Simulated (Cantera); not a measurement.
**Equilibrium for roasting and sulfation: Fe2O3 + SO2 + O2 + H2S**

A closed system holds: 1 mol Fe2O3, 0.68 mol SO2, 6.5 mol O2, 0.1 mol H2S.

Equilibrium computed with Cantera from the NASA thermochemical tables; the gas is ideal and each condensed phase is pure. Candidate condensed phases: Fe, FeO, Fe(OH)2, Fe(OH)3, FeS, FeSO4, FeS2, Fe2O3, Fe2(SO4)3, Fe3O4, H2O, H2SO4, S; 22 gas species. Mutual solubility and eutectic melting of coexisting phases are not modelled. The numbers say what is thermodynamically allowed, not how fast it happens.

Stable condensed phases:

```
T in K \ P in Pa
            1000    3000    8800   26000   77000  230000  680000 2000000
   1550        A       B       B       B       B       B       B       B
   1500        B       B       B       B       B       B       B       B
   1450        B       B       B       B       B       B       B       B
   1400        B       B       B       B       B       B       B       B
   1350        B       B       B       B       B       B       B       B
   1300        B       B       B       B       B       B       B       B
   1250        B       B       B       B       B       B       B       B
   1200        B       B       B       B       B       B       B       B
   1150        B       B       B       B       B       B       B       B
   1100        B       B       B       B       B       B       B       B
   1050        B       B       B       B       B       B       B       C
```

A: Fe3O4; B: Fe2O3; C: Fe2O3 + Fe2(SO4)3.
